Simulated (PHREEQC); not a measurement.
PHREEQC input (ion-association model, phreeqc.dat):

```
SOLUTION 1
  temp 55
  units mg/kgw
  pH 2.24
  pe 8.8
  Na 838
  K 475
  Ca 223
  Mg 140
  Cl 164
  S(6) 3820 as SO4
  Ba 2.75
  Cu(2) 30.8
  Pb 87.6
  Si 40.8 as SiO2
  Al 0.74
  Mn(2) 16.7
END
```

Output (species under 1e-08 mol/kgw left out):

```
Initial solution 1.

-----------------------------Solution composition------------------------------

	Elements           Molality       Moles

	Al                2.743e-05   2.743e-05
	Ba                2.002e-05   2.002e-05
	Ca                5.564e-03   5.564e-03
	Cl                4.626e-03   4.626e-03
	Cu(2)             4.847e-04   4.847e-04
	K                 1.215e-02   1.215e-02
	Mg                5.758e-03   5.758e-03
	Mn(2)             3.040e-04   3.040e-04
	Na                3.645e-02   3.645e-02
	Pb                4.228e-04   4.228e-04
	S(6)              3.977e-02   3.977e-02
	Si                6.790e-04   6.790e-04

----------------------------Description of solution----------------------------

                                       pH  =   2.240
                                       pe  =   8.800
    Specific Conductance (µS/cm,  55°C)  = 13648
                        Density (g/cm³)  =   0.99050
                               Volume (L)  =   1.01553
                        Activity of water  =   0.998
                 Ionic strength (mol/kgw)  =   8.877e-02
                       Mass of water (kg)  =   1.000e+00
                 Total alkalinity (eq/kg)  =  -1.818e-02
                       Temperature (°C)  =  55.00
                  Electrical balance (eq)  =   7.810e-03
 Percent error, 100*(Cat-|An|)/(Cat+|An|)  =   6.27
                               Iterations  =   7
                                  Total H  = 1.110333e+02
                                  Total O  = 5.566799e+01

----------------------------Distribution of species----------------------------

                                               Log       Log       Log    mole V
   Species          Molality    Activity  Molality  Activity     Gamma  cm³/mol

   H+              6.998e-03   5.754e-03    -2.155    -2.240    -0.085      0.00
   H2O             5.551e+01   9.982e-01     1.744    -0.001     0.000     18.28
Al            2.743e-05
   AlSO4+          1.955e-05   1.513e-05    -4.709    -4.820    -0.111     (0)
   Al(SO4)2-       5.199e-06   4.024e-06    -5.284    -5.395    -0.111     (0)
   Al+3            2.637e-06   4.535e-07    -5.579    -6.343    -0.765    -43.06
   AlHSO4+2        3.070e-08   1.119e-08    -7.513    -7.951    -0.438     (0)
   AlOH+2          1.287e-08   4.905e-09    -7.890    -8.309    -0.419    -28.20
Ba            2.002e-05
   BaSO4           1.132e-05   1.155e-05    -4.946    -4.937     0.009     (0)
   Ba+2            8.705e-06   3.110e-06    -5.060    -5.507    -0.447    -10.80
Ca            5.564e-03
   Ca+2            3.353e-03   1.288e-03    -2.475    -2.890    -0.415    -17.40
   CaSO4           2.041e-03   2.083e-03    -2.690    -2.681     0.009      8.29
   CaHSO4+         1.705e-04   1.325e-04    -3.768    -3.878    -0.110     (0)
Cl            4.626e-03
   Cl-             4.600e-03   3.515e-03    -2.337    -2.454    -0.117     18.48
   PbCl+           1.963e-05   1.525e-05    -4.707    -4.817    -0.110      8.89
   CuCl+           5.200e-06   3.989e-06    -5.284    -5.399    -0.115     -4.39
   MnCl+           1.181e-06   9.221e-07    -5.928    -6.035    -0.108      1.09
   PbCl2           5.003e-08   5.106e-08    -7.301    -7.292     0.009     36.68
Cu(2)         4.847e-04
   Cu+2            2.809e-04   1.110e-04    -3.551    -3.955    -0.403    -26.46
   CuSO4           1.986e-04   2.027e-04    -3.702    -3.693     0.009     15.70
   CuCl+           5.200e-06   3.989e-06    -5.284    -5.399    -0.115     -4.39
K             1.215e-02
   K+              1.123e-02   8.561e-03    -1.949    -2.067    -0.118      9.92
   KSO4-           9.128e-04   7.172e-04    -3.040    -3.144    -0.105     34.64
Mg            5.758e-03
   MgSO4           3.331e-03   3.400e-03    -2.477    -2.469     0.009      6.63
   Mg+2            2.427e-03   9.698e-04    -2.615    -3.013    -0.398    -22.13
Mn(2)         3.040e-04
   Mn+2            1.630e-04   6.439e-05    -3.788    -4.191    -0.403    -18.31
   MnSO4           1.398e-04   1.427e-04    -3.854    -3.845     0.009     13.27
   MnCl+           1.181e-06   9.221e-07    -5.928    -6.035    -0.108      1.09
Na            3.645e-02
   Na+             3.492e-02   2.728e-02    -1.457    -1.564    -0.107     -0.05
   NaSO4-          1.533e-03   1.204e-03    -2.815    -2.919    -0.105     14.54
Pb            4.228e-04
   PbSO4           2.263e-04   2.310e-04    -3.645    -3.636     0.009     (0)
   Pb+2            1.521e-04   5.543e-05    -3.818    -4.256    -0.438    -15.20
   Pb(SO4)2-2      2.466e-05   8.985e-06    -4.608    -5.046    -0.438     (0)
   PbCl+           1.963e-05   1.525e-05    -4.707    -4.817    -0.110      8.89
   PbCl2           5.003e-08   5.106e-08    -7.301    -7.292     0.009     36.68
S(6)          3.977e-02
   SO4-2           2.011e-02   7.411e-03    -1.697    -2.130    -0.434     17.40
   HSO4-           1.101e-02   8.554e-03    -1.958    -2.068    -0.110     41.66
   MgSO4           3.331e-03   3.400e-03    -2.477    -2.469     0.009      6.63
   CaSO4           2.041e-03   2.083e-03    -2.690    -2.681     0.009      8.29
   NaSO4-          1.533e-03   1.204e-03    -2.815    -2.919    -0.105     14.54
   KSO4-           9.128e-04   7.172e-04    -3.040    -3.144    -0.105     34.64
   PbSO4           2.263e-04   2.310e-04    -3.645    -3.636     0.009     (0)
   CuSO4           1.986e-04   2.027e-04    -3.702    -3.693     0.009     15.70
   CaHSO4+         1.705e-04   1.325e-04    -3.768    -3.878    -0.110     (0)
   MnSO4           1.398e-04   1.427e-04    -3.854    -3.845     0.009     13.27
   Pb(SO4)2-2      2.466e-05   8.985e-06    -4.608    -5.046    -0.438     (0)
   AlSO4+          1.955e-05   1.513e-05    -4.709    -4.820    -0.111     (0)
   BaSO4           1.132e-05   1.155e-05    -4.946    -4.937     0.009     (0)
   Al(SO4)2-       5.199e-06   4.024e-06    -5.284    -5.395    -0.111     (0)
   AlHSO4+2        3.070e-08   1.119e-08    -7.513    -7.951    -0.438     (0)
Si            6.790e-04
   H4SiO4          6.790e-04   6.931e-04    -3.168    -3.159     0.009     50.28

------------------------------Saturation indices-------------------------------

  Phase               SI** log IAP   log K(328 K,   1 atm)

  Al(OH)3(a)       -8.65      0.37    9.02  Al(OH)3
  Alunite          -7.16    -11.92   -4.77  KAl3(SO4)2(OH)6
  Anglesite         1.26     -6.39   -7.65  PbSO4
  Anorthite       -24.76    -43.69  -18.94  CaAl2Si2O8
  Barite            1.97     -7.64   -9.61  BaSO4
  Ca-Montmorillonite -15.61    -56.72  -41.12  Ca0.165Al2.33Si3.67O10(OH)2
  Chalcedony        0.08     -3.16   -3.23  SiO2
  Chlorite(14A)   -59.62     -1.40   58.23  Mg5Al2Si3O10(OH)8
  Chrysotile      -30.73     -1.92   28.81  Mg3Si2O5(OH)4
  Gibbsite         -6.21      0.37    6.58  Al(OH)3
  Gypsum           -0.39     -5.02   -4.64  CaSO4:2H2O
  H2(g)           -22.21    -25.35   -3.14  H2
  H2O(g)           -0.81     -0.00    0.81  H2O
  Halite           -5.61     -4.02    1.59  NaCl
  Hausmannite     -31.34     22.94   54.29  Mn3O4
  Illite          -18.79    -55.40  -36.60  K0.6Mg0.25Al2.3Si3.5O10(OH)2
  K-mica          -16.90     -8.18    8.72  KAl3Si3O10(OH)2
  Kaolinite       -10.64     -5.57    5.07  Al2Si2O5(OH)4
  Manganite       -14.01     11.33   25.34  MnOOH
  O2(g)           -29.84    -32.89   -3.05  O2
  Pb(OH)2          -6.99      0.22    7.21  Pb(OH)2
  Pyrochroite     -14.91      0.29   15.20  Mn(OH)2
  Pyrolusite      -14.65     22.37   37.02  MnO2:H2O
  Quartz            0.42     -3.16   -3.58  SiO2
  Sepiolite       -21.59     -6.54   15.04  Mg2Si3O7.5OH:3H2O
  Sepiolite(d)    -25.20     -6.54   18.66  Mg2Si3O7.5OH:3H2O
  SiO2(a)          -0.67     -3.16   -2.49  SiO2
  Sylvite          -5.56     -4.52    1.04  KCl
  Talc            -26.53     -8.23   18.29  Mg3Si4O10(OH)2

**For a gas, SI = log10(fugacity). Fugacity = pressure * phi / 1 atm.
  For ideal gases, phi = 1.
```

No solid was allowed to form. Saturation is exceeded, for instance for Barite, Anglesite; the values hold only as long as no solid forms. At this temperature some constants are extrapolated from 25 °C, and those without enthalpy data are left unchanged. Rows of some solids may be left out of the saturation table. Solids whose constants lack an enthalpy keep their 25 °C log K in the table.
